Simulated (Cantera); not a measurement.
Cantera run:

```python
import numpy as np
import cantera as ct

gas_names = """
    F FO FO2 F2 F2O FS2F,fluorodisu H HF HOF HO2 HSO3F H2 H2F2 H2O H2O2 H2S H2SO4 H3F3 H4F4 H5F5 H6F6
    H7F7 O OH O2 O3 S SF SF2 SF3 SF4 SF5 SF6 SH SO SOF2 SO2 SO2F2 SO3 S2 S2F2,thiothiony S2O S8
""".split()
cond_names = """
    H2O(s) H2O(L) H2SO4(L) S(cr1) S(cr2) S(L)
""".split()


# ... load() reads the species with a 1 bar reference pressure and builds the phases ...
atoms = {
    'SF6': {'S': 1, 'F': 6},
    'SO2': {'S': 1, 'O': 2},
    'H2': {'H': 2},
}
top_T = {}  # K; cautious upper limits of use, not melting points


# ... equilibrate(T, P, feed) seeds the gas with the atoms and calls Mixture.equilibrate('TP', solver="vcs", rtol=1e-11, max_steps=5000) ...
results = []
feed = {'SF6': 1, 'SO2': 0.026, 'H2': 0.46}  # mol
P = 63000  # Pa
for T in [1200, 1250, 1300, 1350, 1400, 1450, 1500, 1550, 1600, 1650, 1700, 1750, 1800]:
    mix = equilibrate(T, P, feed)
    results.append((T, P, feed, dict(zip(mix.species_names, mix.species_moles))))
    x = sorted(zip(gas.X, gas.species_names), reverse=True)
    print(f"T = {T:g} K  P = {P:g} Pa  gas = {mix.phase_moles(0):.4g} mol")
    print("   x: " + "  ".join(f"{s} {v:.3e}" for v, s in x if v > 0.0001))
    print("   condensed (mol): " + ("  ".join(f"{mix.phase(i).name} {mix.phase_moles(i):.4g}"
          for i in range(1, mix.n_phases) if mix.phase_moles(i) > 1e-12) or "none"))
```

Result:

```
T = 1200 K  P = 63000 Pa  gas = 1.946 mol
   x: HF 4.727e-01  SF6 2.713e-01  SF4 2.347e-01  SOF2 1.335e-02  SO2F2 6.670e-03  SF3 9.253e-04  SF5 2.082e-04  SF2 1.083e-04
   condensed (mol): none
T = 1250 K  P = 63000 Pa  gas = 1.946 mol
   x: HF 4.727e-01  SF6 2.710e-01  SF4 2.349e-01  SOF2 1.290e-02  SO2F2 6.894e-03  SF3 1.046e-03  SF5 2.924e-04  F 1.122e-04  SF2 1.107e-04
   condensed (mol): none
T = 1300 K  P = 63000 Pa  gas = 1.947 mol
   x: HF 4.726e-01  SF6 2.706e-01  SF4 2.351e-01  SOF2 1.249e-02  SO2F2 7.096e-03  SF3 1.171e-03  SF5 3.999e-04  F 3.525e-04  SF2 1.130e-04
   condensed (mol): none
T = 1350 K  P = 63000 Pa  gas = 1.948 mol
   x: HF 4.723e-01  SF6 2.699e-01  SF4 2.354e-01  SOF2 1.211e-02  SO2F2 7.272e-03  SF3 1.302e-03  F 1.016e-03  SF5 5.342e-04  SF2 1.154e-04
   condensed (mol): none
T = 1400 K  P = 63000 Pa  gas = 1.951 mol
   x: HF 4.715e-01  SF6 2.685e-01  SF4 2.359e-01  SOF2 1.179e-02  SO2F2 7.412e-03  F 2.708e-03  SF3 1.440e-03  SF5 6.984e-04  SF2 1.182e-04
   condensed (mol): none
T = 1450 K  P = 63000 Pa  gas = 1.959 mol
   x: HF 4.696e-01  SF6 2.652e-01  SF4 2.368e-01  SOF2 1.151e-02  SO2F2 7.492e-03  F 6.715e-03  SF3 1.593e-03  SF5 8.941e-04  SF2 1.222e-04
   condensed (mol): none
T = 1500 K  P = 63000 Pa  gas = 1.977 mol
   x: HF 4.654e-01  SF6 2.584e-01  SF4 2.388e-01  F 1.551e-02  SOF2 1.132e-02  SO2F2 7.460e-03  SF3 1.776e-03  SF5 1.120e-03  SF2 1.292e-04
   condensed (mol): none
T = 1550 K  P = 63000 Pa  gas = 2.013 mol
   x: HF 4.570e-01  SF6 2.447e-01  SF4 2.429e-01  F 3.328e-02  SOF2 1.125e-02  SO2F2 7.226e-03  SF3 2.022e-03  SF5 1.369e-03  SF2 1.427e-04
   condensed (mol): none
T = 1600 K  P = 63000 Pa  gas = 2.083 mol
   x: HF 4.416e-01  SF4 2.503e-01  SF6 2.199e-01  F 6.570e-02  SOF2 1.138e-02  SO2F2 6.669e-03  SF3 2.399e-03  SF5 1.619e-03  SF2 1.704e-04  F2 1.583e-04
   condensed (mol): none
T = 1650 K  P = 63000 Pa  gas = 2.206 mol
   x: HF 4.170e-01  SF4 2.620e-01  SF6 1.804e-01  F 1.175e-01  SOF2 1.179e-02  SO2F2 5.691e-03  SF3 3.036e-03  SF5 1.820e-03  F2 3.457e-04  SF2 2.296e-04  O2 1.748e-04
   condensed (mol): none
T = 1700 K  P = 63000 Pa  gas = 2.395 mol
   x: HF 3.841e-01  SF4 2.768e-01  F 1.867e-01  SF6 1.282e-01  SOF2 1.254e-02  SO2F2 4.337e-03  SF3 4.170e-03  SF5 1.892e-03  F2 6.092e-04  SF2 3.641e-04  O2 2.217e-04
   condensed (mol): none
T = 1750 K  P = 63000 Pa  gas = 2.631 mol
   x: HF 3.497e-01  SF4 2.903e-01  F 2.592e-01  SF6 7.453e-02  SOF2 1.361e-02  SF3 6.239e-03  SO2F2 2.852e-03  SF5 1.754e-03  F2 8.366e-04  SF2 6.948e-04  O2 1.907e-04
   condensed (mol): none
T = 1800 K  P = 63000 Pa  gas = 2.848 mol
   x: HF 3.230e-01  F 3.158e-01  SF4 2.961e-01  SF6 3.479e-02  SOF2 1.478e-02  SF3 9.958e-03  SO2F2 1.586e-03  SF2 1.561e-03  SF5 1.423e-03  F2 9.011e-04  O2 1.118e-04
   condensed (mol): none
```

Cantera equilibrium calculation (NASA polynomials, part measured and part estimated; ideal gas, pure solids and liquids). The tables' values for SOF2, SF3, SF5 are old estimates; treat these amounts as uncertain.
